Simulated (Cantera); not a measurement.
Predominance diagram of Cr at 875 K against the partial pressures of O₂ and N₂ (log10, bar). Standard-state values (1 bar) from the NASA 1993 polynomials, evaluated with Cantera. Candidates: Cr(s), CrN(s), Cr₂N(s), Cr₂O₃(s). Only these pure phases compete in this equilibrium. 

**Question.** Which phase is stable at these pairs, and which metal-bearing vapour leads over it? (-34, -2.5); (-22, -12.5); (-30, -10); (-10, -25); (-10, -22.5); (-34, -10); (-8, -5)

**Answer.** 
```
log p(O₂)  log p(N₂)     phase  chief vapour  log p (bar)
---------  ---------  --------  ------------  -----------
-34             -2.5    CrN(s)            Cr        -17.6
-22            -12.5  Cr₂O₃(s)          CrO₂        -26.0
-30              -10  Cr₂O₃(s)            Cr        -20.4
-10              -25  Cr₂O₃(s)          CrO₃        -20.5
-10            -22.5  Cr₂O₃(s)          CrO₃        -20.5
-34              -10  Cr₂O₃(s)            Cr        -17.4
-8                -5  Cr₂O₃(s)          CrO₃        -19.0
```
